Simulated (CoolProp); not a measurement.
A single-stage vapour-compression cycle with the fluid: evaporating at 223.15 K (dew point), condensing at 246.15 K (bubble point), superheat 0 K, subcooling 2 K, compressor efficiency 0.7, no pressure losses. The same conditions are run with several fluids, on thermodynamics alone (safety and materials aside).

The numbers come from the reference Helmholtz-energy equation of state of each fluid (propylene: Lemmon 2013; propane: Lemmon 2009; R1234yf: Lemmon 2022; CHF3 (R23): Penoncello 2003; hydrogen chloride: Thol 2018; R124: de Vries 1995) in CoolProp.

```json
[
 {"fluid": "propylene", "cooling COP": "6.32", "pressure ratio": "2.61", "discharge temperature (K)": "271.8", "refrigerating effect (kJ/kg)": "395", "volumetric capacity (kJ/m³)": "841"},
 {"fluid": "propane", "cooling COP": "6.34", "pressure ratio": "2.67", "discharge temperature (K)": "267.6", "refrigerating effect (kJ/kg)": "386", "volumetric capacity (kJ/m³)": "667"},
 {"fluid": "R1234yf", "cooling COP": "6.31", "pressure ratio": "3.03", "discharge temperature (K)": "258.9", "refrigerating effect (kJ/kg)": "166", "volumetric capacity (kJ/m³)": "389"},
 {"fluid": "CHF3 (R23)", "cooling COP": "6.00", "pressure ratio": "2.33", "discharge temperature (K)": "273.1", "refrigerating effect (kJ/kg)": "181", "volumetric capacity (kJ/m³)": "3700"},
 {"fluid": "hydrogen chloride", "cooling COP": "6.03", "pressure ratio": "2.26", "discharge temperature (K)": "298.8", "refrigerating effect (kJ/kg)": "364", "volumetric capacity (kJ/m³)": "4140"},
 {"fluid": "R124", "cooling COP": "6.36", "pressure ratio": "3.48", "discharge temperature (K)": "263.4", "refrigerating effect (kJ/kg)": "161", "volumetric capacity (kJ/m³)": "178"}
]
```
